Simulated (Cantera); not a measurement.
Input (Python, Cantera) and output of one run.

```python
import numpy as np
import cantera as ct

gas_names = [...]  # 151 gases of nasa_gas.yaml made of C, H, N, O, Si
cond_names = """
    C(gr) C6H6(L) C7H8(L) C8H18(L),n-octa H2O(s) H2O(L) Si(cr) Si(L) SiC(b) SiO2(Lqz) SiO2(hqz) SiO2(L)
    Si2N2O(s) Si3N4(a)
""".split()


# ... load() reads the species with a 1 bar reference pressure and builds the phases ...
atoms = {
    'TEOS': {'Si': 1, 'C': 8, 'H': 20, 'O': 4},
    'O3': {'O': 3},
    'N2': {'N': 2},
    'NO': {'N': 1, 'O': 1},
}
top_T = {'C(gr)': 4500, 'SiC(b)': 3050, 'Si2N2O(s)': 2100, 'Si3N4(a)': 2400}  # K; cautious upper limits of use, not melting points


# ... equilibrate(T, P, feed) seeds the gas with the atoms and calls Mixture.equilibrate('TP', solver="vcs", rtol=1e-11, max_steps=5000) ...
results = []
P = 10000  # Pa
for T in [1073, 1148, 1223, 1298, 1373, 1448, 1523, 1598, 1673, 1748]:
    for m in [0.22, 0.47, 0.72, 0.96, 1.2, 1.5, 1.7, 1.9, 2.2, 2.4, 2.7, 2.9, 3.2]:
        feed = {'TEOS': 1, 'O3': 0.056, 'N2': 7.1, 'NO': m}  # mol
        mix = equilibrate(T, P, feed)
        results.append((T, P, feed, dict(zip(mix.species_names, mix.species_moles))))

for T, P, feed, n in results:
    print(f"{T:7g} {feed['NO']:10.4g}  " + (" + ".join(c for c in cond_names if n.get(c, 0) > 1e-12) or "gas only"))
```

It prints:

```
   1073       0.22  C(gr) + SiO2(hqz)
   1073       0.47  C(gr) + SiO2(hqz)
   1073       0.72  C(gr) + SiO2(hqz)
   1073       0.96  C(gr) + SiO2(hqz)
   1073        1.2  C(gr) + SiO2(hqz)
   1073        1.5  C(gr) + SiO2(hqz)
   1073        1.7  C(gr) + SiO2(hqz)
   1073        1.9  C(gr) + SiO2(hqz)
   1073        2.2  C(gr) + SiO2(hqz)
   1073        2.4  C(gr) + SiO2(hqz)
   1073        2.7  C(gr) + SiO2(hqz)
   1073        2.9  C(gr) + SiO2(hqz)
   1073        3.2  C(gr) + SiO2(hqz)
   1148       0.22  C(gr) + SiO2(hqz)
   1148       0.47  C(gr) + SiO2(hqz)
   1148       0.72  C(gr) + SiO2(hqz)
   1148       0.96  C(gr) + SiO2(hqz)
   1148        1.2  C(gr) + SiO2(hqz)
   1148        1.5  C(gr) + SiO2(hqz)
   1148        1.7  C(gr) + SiO2(hqz)
   1148        1.9  C(gr) + SiO2(hqz)
   1148        2.2  C(gr) + SiO2(hqz)
   1148        2.4  C(gr) + SiO2(hqz)
   1148        2.7  C(gr) + SiO2(hqz)
   1148        2.9  C(gr) + SiO2(hqz)
   1148        3.2  C(gr) + SiO2(hqz)
   1223       0.22  C(gr) + SiO2(hqz)
   1223       0.47  C(gr) + SiO2(hqz)
   1223       0.72  C(gr) + SiO2(hqz)
   1223       0.96  C(gr) + SiO2(hqz)
   1223        1.2  C(gr) + SiO2(hqz)
   1223        1.5  C(gr) + SiO2(hqz)
   1223        1.7  C(gr) + SiO2(hqz)
   1223        1.9  C(gr) + SiO2(hqz)
   1223        2.2  C(gr) + SiO2(hqz)
   1223        2.4  C(gr) + SiO2(hqz)
   1223        2.7  C(gr) + SiO2(hqz)
   1223        2.9  C(gr) + SiO2(hqz)
   1223        3.2  C(gr) + SiO2(hqz)
   1298       0.22  C(gr) + SiO2(hqz) + Si2N2O(s)
   1298       0.47  C(gr) + SiO2(hqz) + Si2N2O(s)
   1298       0.72  C(gr) + SiO2(hqz) + Si2N2O(s)
   1298       0.96  C(gr) + SiO2(hqz) + Si2N2O(s)
   1298        1.2  C(gr) + SiO2(hqz) + Si2N2O(s)
   1298        1.5  C(gr) + SiO2(hqz)
   1298        1.7  C(gr) + SiO2(hqz)
   1298        1.9  C(gr) + SiO2(hqz)
   1298        2.2  C(gr) + SiO2(hqz)
   1298        2.4  C(gr) + SiO2(hqz)
   1298        2.7  C(gr) + SiO2(hqz)
   1298        2.9  C(gr) + SiO2(hqz)
   1298        3.2  C(gr) + SiO2(hqz)
   1373       0.22  C(gr) + Si2N2O(s)
   1373       0.47  C(gr) + Si2N2O(s)
   1373       0.72  C(gr) + Si2N2O(s)
   1373       0.96  C(gr) + Si2N2O(s)
   1373        1.2  C(gr) + Si2N2O(s)
   1373        1.5  C(gr) + Si2N2O(s)
   1373        1.7  C(gr) + Si2N2O(s)
   1373        1.9  C(gr) + Si2N2O(s)
   1373        2.2  C(gr) + Si2N2O(s)
   1373        2.4  C(gr) + Si2N2O(s)
   1373        2.7  C(gr) + Si2N2O(s)
   1373        2.9  C(gr) + Si2N2O(s)
   1373        3.2  C(gr) + Si2N2O(s)
   1448       0.22  C(gr) + Si2N2O(s)
   1448       0.47  C(gr) + Si2N2O(s)
   1448       0.72  C(gr) + Si2N2O(s)
   1448       0.96  C(gr) + Si2N2O(s)
   1448        1.2  C(gr) + Si2N2O(s)
   1448        1.5  C(gr) + Si2N2O(s)
   1448        1.7  C(gr) + Si2N2O(s)
   1448        1.9  C(gr) + Si2N2O(s)
   1448        2.2  C(gr) + Si2N2O(s)
   1448        2.4  C(gr) + Si2N2O(s)
   1448        2.7  C(gr) + Si2N2O(s)
   1448        2.9  C(gr) + Si2N2O(s)
   1448        3.2  C(gr) + Si2N2O(s)
   1523       0.22  C(gr) + Si2N2O(s)
   1523       0.47  C(gr) + Si2N2O(s)
   1523       0.72  C(gr) + Si2N2O(s)
   1523       0.96  C(gr) + Si2N2O(s)
   1523        1.2  C(gr) + Si2N2O(s)
   1523        1.5  C(gr) + Si2N2O(s)
   1523        1.7  C(gr) + Si2N2O(s)
   1523        1.9  C(gr) + Si2N2O(s)
   1523        2.2  C(gr) + Si2N2O(s)
   1523        2.4  C(gr) + Si2N2O(s)
   1523        2.7  C(gr) + Si2N2O(s)
   1523        2.9  C(gr) + Si2N2O(s)
   1523        3.2  C(gr) + Si2N2O(s)
   1598       0.22  C(gr) + Si2N2O(s)
   1598       0.47  C(gr) + Si2N2O(s)
   1598       0.72  C(gr) + Si2N2O(s)
   1598       0.96  C(gr) + Si2N2O(s)
   1598        1.2  C(gr) + Si2N2O(s)
   1598        1.5  C(gr) + Si2N2O(s)
   1598        1.7  C(gr) + Si2N2O(s)
   1598        1.9  C(gr) + Si2N2O(s)
   1598        2.2  C(gr) + Si2N2O(s)
   1598        2.4  C(gr) + Si2N2O(s)
   1598        2.7  C(gr) + Si2N2O(s)
   1598        2.9  C(gr) + Si2N2O(s)
   1598        3.2  C(gr) + Si2N2O(s)
   1673       0.22  C(gr) + SiC(b)
   1673       0.47  C(gr) + SiC(b)
   1673       0.72  C(gr) + SiC(b)
   1673       0.96  C(gr) + SiC(b) + Si2N2O(s)
   1673        1.2  C(gr) + SiC(b) + Si2N2O(s)
   1673        1.5  C(gr) + Si2N2O(s)
   1673        1.7  C(gr) + Si2N2O(s)
   1673        1.9  C(gr) + Si2N2O(s)
   1673        2.2  C(gr) + Si2N2O(s)
   1673        2.4  C(gr) + Si2N2O(s)
   1673        2.7  C(gr) + Si2N2O(s)
   1673        2.9  C(gr) + Si2N2O(s)
   1673        3.2  C(gr) + Si2N2O(s)
   1748       0.22  C(gr) + SiC(b)
   1748       0.47  C(gr) + SiC(b)
   1748       0.72  C(gr) + SiC(b)
   1748       0.96  C(gr) + SiC(b)
   1748        1.2  C(gr) + SiC(b)
   1748        1.5  C(gr) + SiC(b)
   1748        1.7  C(gr) + SiC(b)
   1748        1.9  C(gr) + SiC(b)
   1748        2.2  C(gr) + SiC(b)
   1748        2.4  C(gr) + SiC(b)
   1748        2.7  C(gr) + SiC(b)
   1748        2.9  SiC(b)
   1748        3.2  SiC(b) + Si2N2O(s)
```

These are equilibrium values from Cantera (NASA tables, ideal gas, pure condensed phases), not measurements of a reactor. The feed counts by its element totals alone. Mutual solubility and eutectic melting of coexisting phases are not modelled. The tables hold silica as quartz up to 1696 K and as liquid above; real silica turns to tridymite and cristobalite and melts near 1996 K.
